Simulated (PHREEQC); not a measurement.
Dissolve 1.9 mmol/kgw Ba(OH)2, 0.12 mmol/kgw Sr(OH)2 and 0.2 mmol/kgw H2SO4 at 25 °C. Closed to the air; pH follows from the charge balance.

Computed with PHREEQC (ion-association model, phreeqc.dat).

No solid was allowed to form.

Task: Predict the pH.

Result: pH 11.52.

Task: In which forms is Ba present?

Result: Ba+2 96 %, BaSO4 3.4 %, BaOH+ 0.8 % of the Ba.

The solution is supersaturated, for example in Barite, so a real one may precipitate; this is no full list. Species that the database lacks are ignored.
